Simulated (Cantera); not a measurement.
A Cantera script and what it prints.

```python
import numpy as np
import cantera as ct

gas_names = """
    C CN CO CO2 C2 CCN CNC C2N2 C2O C3 C3O2 C4 C4N2 C5 N NCO NO NO2 NO3 N2 N2O O O2 O3 Si SiC SiC2 SiN
    SiO SiO2 Si2 Si2C Si2N Si3
""".split()
cond_names = """
    C(gr) Si(cr) Si(L) SiC(b) SiO2(Lqz) SiO2(hqz) SiO2(L) Si2N2O(s) Si3N4(a)
""".split()


# ... load() reads the species with a 1 bar reference pressure and builds the phases ...
atoms = {
    'SiC': {'Si': 1, 'C': 1},
    'CO2': {'C': 1, 'O': 2},
    'N2': {'N': 2},
}
top_T = {'C(gr)': 4500, 'SiC(b)': 3050, 'Si2N2O(s)': 2100, 'Si3N4(a)': 2400}  # K; cautious upper limits of use, not melting points


# ... equilibrate(T, P, feed) seeds the gas with the atoms and calls Mixture.equilibrate('TP', solver="vcs", rtol=1e-11, max_steps=5000) ...
results = []
feed = {'SiC': 1, 'CO2': 2.9, 'N2': 2.1}  # mol
P = 310  # Pa
for T in [1423, 1473, 1523, 1573, 1623, 1673, 1723, 1773, 1823]:
    mix = equilibrate(T, P, feed)
    results.append((T, P, feed, dict(zip(mix.species_names, mix.species_moles))))

top = {s: max(r[3][s] / sum(r[3][g] for g in gas_names) for r in results) for s in gas_names}
cols = sorted((s for s in top if top[s] > 1e-06), key=lambda s: -top[s])[:5]
seen = [c for c in cond_names if any(r[3].get(c, 0) > 1e-12 for r in results)]
print("log10 of partial pressures in bar; condensed amounts in mol")
print(f"{'T/K':>10s}" + "".join(f"{s[:9]:>10s}" for s in cols + seen))
for T, P, feed, n in results:
    ng = sum(n[g] for g in gas_names)
    print(f"{T:10.4g}" + "".join(f"{np.log10(max(n[s] / ng * P / 1e5, 1e-99)):10.3f}" for s in cols)
          + "".join(f"{n.get(c, 0):10.4g}" for c in seen))
```

It prints:

```
log10 of partial pressures in bar; condensed amounts in mol
       T/K        CO        N2       SiO       CO2      SiO2 SiO2(hqz)   SiO2(L) Si2N2O(s)
      1423    -2.694    -2.969    -5.609    -7.227   -12.786    0.9317         0   0.03179
      1473    -2.695    -2.970    -4.983    -7.217   -12.048    0.9266         0   0.02667
      1523    -2.701    -2.971    -4.399    -7.212   -11.359    0.9072         0   0.00731
      1573    -2.703    -2.972    -4.293    -6.765   -10.715    0.8997         0         0
      1623    -2.703    -2.972    -4.289    -6.247   -10.112    0.8989         0         0
      1673    -2.704    -2.972    -4.280    -5.768    -9.545    0.8966         0         0
      1723    -2.705    -2.972    -4.257    -5.335    -9.015         0    0.8909         0
      1773    -2.707    -2.973    -4.210    -4.958    -8.520         0    0.8782         0
      1823    -2.711    -2.975    -4.134    -4.637    -8.052         0    0.8542         0
```

Equilibrium computed with Cantera from the NASA thermochemical tables; the gas is ideal and each condensed phase is pure. N2 is the only nitrogen source here; it is nearly inert below about 1500 K, so the nitride shown seldom forms there in practice. Mutual solubility and eutectic melting of coexisting phases are not modelled. The tables hold silica as quartz up to 1696 K and as liquid above; real silica turns to tridymite and cristobalite and melts near 1996 K.
